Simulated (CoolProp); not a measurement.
Vapour-liquid equilibrium of R134a (1) + CF3OCH3 (HFE-143m) (2) at 316.9 K; x and y are mole fractions of (1).

The numbers come from the multi-fluid Helmholtz-energy mixture model, Tillner-Roth 1994 and Akasaka 2012; pair parameters Bell 2016 in CoolProp.

```
x      bubble pressure, mixture model (bar)  bubble pressure, Raoult's law (bar)  y, mixture model  y, Raoult's law
-----  ------------------------------------  -----------------------------------  ----------------  ---------------
0.05                                  9.713                                9.682             0.058            0.058
0.125                                 9.872                                9.804             0.142            0.143
0.2                                   10.02                                9.926             0.224            0.226
0.275                                 10.17                                10.05             0.303            0.307
0.35                                  10.30                                10.17             0.380            0.386
0.425                                 10.43                                10.29             0.455            0.464
0.5                                   10.55                                10.41             0.529            0.539
0.575                                 10.67                                10.54             0.601            0.613
0.65                                  10.78                                10.66             0.673            0.685
0.725                                 10.88                                10.78             0.744            0.755
0.8                                   10.98                                10.90             0.814            0.824
0.875                                 11.08                                11.02             0.884            0.891
0.95                                  11.17                                11.15             0.954            0.957
```

The largest gap from Raoult's law is +1.4 % in bubble pressure, at x = 0.425. No azeotrope shows between x = 0.05 and 0.95.

Pair parameters are fitted to limited data, so mixtures are less certain than the pure fluids.
